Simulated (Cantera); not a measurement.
Cantera run, input and output.

```python
import numpy as np
import cantera as ct

gas = ct.Solution("gri30.yaml")
gas.TPX = 1100, 1900000, {'C2H6': 0.0038, 'O2': 0.0022, 'N2': 1}
reactor = ct.IdealGasConstPressureReactor(gas, energy="off", clone=False)
net = ct.ReactorNet([reactor])
net.rtol, net.atol = 1e-08, 1e-18
show = ['C2H6', 'O2', 'NO2', 'HCN', 'CO2', 'N2O', 'CH2CO']
times = np.geomspace(5e-05, 3, 10)

steps = ct.SolutionArray(gas, extra=["t"])
rows = []
print(f"{'t/s':>10s}{'T/K':>9s}{'P/Pa':>11s}" + "".join(f"{s:>11s}" for s in show))
for t in times:
    while net.time < t:
        t_next = net.step()
        steps.append(gas.state, t=t_next)
    rows.append([np.interp(t, steps.t, y) for y in (steps.T, steps.P, *steps(*show).X.T)])
    print(f"{t:10.3e}{rows[-1][0]:9.1f}{rows[-1][1]:11.4g}" + "".join(f"{x:11.3e}" for x in rows[-1][2:]))
rate = np.gradient(steps.T, steps.t)
print("integrator steps:", len(steps.t))
if steps.T.max() > steps.T[0] + 200:
    print(f"time of steepest temperature rise: {steps.t[rate.argmax()]:.4e} s")
gas.TPX = 1100, 1900000, {'C2H6': 0.0038, 'O2': 0.0022, 'N2': 1}
gas.equilibrate("TP")
print(f"equilibrium (TP): T = {gas.T:.1f} K  " + "  ".join(f"{s} {gas[s].X[0]:.3e}" for s in show))
```

It prints:

```
       t/s      T/K       P/Pa       C2H6         O2        NO2        HCN        CO2        N2O      CH2CO
 5.000e-05   1100.0    1.9e+06  3.777e-03  2.187e-03  1.799e-26  4.047e-23  4.992e-15  2.753e-15  8.037e-16
 1.698e-04   1100.0    1.9e+06  3.777e-03  2.187e-03  1.941e-23  6.749e-22  1.291e-13  9.349e-14  1.076e-13
 5.765e-04   1100.0    1.9e+06  3.777e-03  2.187e-03  7.917e-21  1.108e-20  1.688e-12  2.222e-12  5.080e-12
 1.957e-03   1100.0    1.9e+06  3.773e-03  2.185e-03  2.130e-18  1.824e-19  1.583e-11  3.356e-11  1.758e-10
 6.646e-03   1100.0    1.9e+06  3.721e-03  2.171e-03  1.185e-15  1.185e-17  5.832e-10  4.083e-10  3.523e-08
 2.257e-02   1100.0    1.9e+06  1.257e-03  1.038e-03  2.965e-12  4.101e-12  9.625e-06  6.432e-09  9.677e-05
 7.663e-02   1100.0    1.9e+06  2.235e-04  2.212e-05  8.906e-13  3.442e-11  5.729e-05  1.008e-08  8.792e-05
 2.602e-01   1100.0    1.9e+06  1.300e-04  1.640e-06  7.846e-14  3.645e-11  6.120e-05  9.407e-09  3.813e-05
 8.835e-01   1100.0    1.9e+06  8.032e-05  2.359e-08  1.136e-15  3.728e-11  6.246e-05  7.337e-09  8.022e-06
 3.000e+00   1100.0    1.9e+06  6.347e-05  3.132e-13  1.890e-20  3.750e-11  6.488e-05  3.254e-09  1.431e-07
integrator steps: 1941
equilibrium (TP): T = 1100.0 K  C2H6 5.542e-07  O2 2.615e-28  NO2 1.479e-32  HCN 3.563e-04  CO2 2.277e-07  N2O 1.237e-21  CH2CO 5.305e-10
```

Cantera simulation using GRI-Mech 3.0 (53 species, 325 reactions); the numbers are that mechanism's predictions, not measurements. GRI-Mech 3.0 stops at C3 and has no aromatics, soot or wall deposition, so with more carbon than oxygen in the feed, carbon stays in small species such as C2H2 where larger ones or solid carbon would form. The pressure lies above the range GRI-Mech 3.0 was tuned for (to about 10 atm).
